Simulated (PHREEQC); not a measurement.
PHREEQC input (ion-association model, wateq4f.dat):

```
SOLUTION_SPECIES
  PO4-3 + 3H+ = H3PO4  # constants of phreeqc.dat
    -log_k 21.721
    -delta_h -10.1 kJ
SOLUTION 1
  temp 75
  units mmol/kgw
  pH 7 charge
  Rb 4.6
  Cl 0.29
  P 1.7
  K 3.4
END
```

Output (species under 1e-08 mol/kgw left out):

```
Initial solution 1.

-----------------------------Solution composition------------------------------

	Elements           Molality       Moles

	Cl                2.900e-04   2.900e-04
	K                 3.400e-03   3.400e-03
	P                 1.700e-03   1.700e-03
	Rb                4.600e-03   4.600e-03

----------------------------Description of solution----------------------------

                                       pH  =  10.288      Charge balance
                                       pe  =   4.000
                        Activity of water  =   1.000
                 Ionic strength (mol/kgw)  =   9.802e-03
                       Mass of water (kg)  =   1.000e+00
                 Total alkalinity (eq/kg)  =   6.010e-03
                       Temperature (°C)  =  75.00
                  Electrical balance (eq)  =  -1.700e-16
 Percent error, 100*(Cat-|An|)/(Cat+|An|)  =  -0.00
                               Iterations  =   8
                                  Total H  = 1.110183e+02
                                  Total O  = 5.551727e+01

----------------------------Distribution of species----------------------------

                                               Log       Log       Log    mole V
   Species          Molality    Activity  Molality  Activity     Gamma  cm³/mol

   OH-             4.252e-03   3.790e-03    -2.371    -2.421    -0.050     (0)
   H2O             5.551e+01   9.998e-01     1.744    -0.000     0.000     18.48
Cl            2.900e-04
   Cl-             2.900e-04   2.585e-04    -3.538    -3.587    -0.050     (0)
K             3.400e-03
   K+              3.393e-03   3.025e-03    -2.469    -2.519    -0.050     (0)
   KHPO4-          6.913e-06   6.199e-06    -5.160    -5.208    -0.047     (0)
P             1.700e-03
   HPO4-2          1.634e-03   1.051e-03    -2.787    -2.978    -0.192     (0)
   PO4-3           5.843e-05   2.166e-05    -4.233    -4.664    -0.431     (0)
   KHPO4-          6.913e-06   6.199e-06    -5.160    -5.208    -0.047     (0)
   H2PO4-          7.646e-07   6.856e-07    -6.117    -6.164    -0.047     (0)
Rb            4.600e-03
   Rb+             4.600e-03   4.107e-03    -2.337    -2.386    -0.049     (0)

------------------------------Saturation indices-------------------------------

  Phase               SI** log IAP   log K(348 K,   1 atm)

  H2(g)           -28.58    -31.91   -3.34  H2
  H2O(g)           -0.40     -0.00    0.40  H2O
  O2(g)           -11.64    -14.74   -3.10  O2

**For a gas, SI = log10(fugacity). Fugacity = pressure * phi / 1 atm.
  For ideal gases, phi = 1.
```

No solid was allowed to form. H3PO4, which wateq4f.dat lacks, is added to it with the constant of phreeqc.dat. Away from 25 °C the constants follow the database's enthalpies or fits; those with neither stay at their 25 °C values. Rows of some solids may be left out of the saturation table. The pe isn't typed and stays at its default of 4, so the indices of metals, sulfur and redox gases mean little. Solids whose constants lack an enthalpy keep their 25 °C log K in the table.
